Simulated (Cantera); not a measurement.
A freely propagating, adiabatic, planar premixed flame of C₂H₄ : O₂ : N₂ = 1 : 3.49 : 13.1 (molar parts), equivalence ratio 0.86, unburnt at 650 K and 0.454 atm; mixture-averaged transport, grid criteria slope 0.08 and curve 0.16, no radiation.

Computed with Cantera and GRI-Mech 3.0 (53 species, 325 reactions). GRI-Mech 3.0 was tuned for natural gas; its chemistry of ethylene as a main component is partial and can be far from experiment. Burning velocities carry a grid error of a few per cent, more on coarse grids.

Q: Predict: laminar burning velocity; thermal thickness; peak x(CH₃); peak x(CO); peak x(HCN).

A: 
```json
{
  "laminar_burning_velocity": "302 cm/s",
  "thermal_thickness": "0.519 mm",
  "peak x(CH₃)": "0.000983",
  "peak x(CO)": "0.0762",
  "peak x(HCN)": "1.71e-6"
}
```
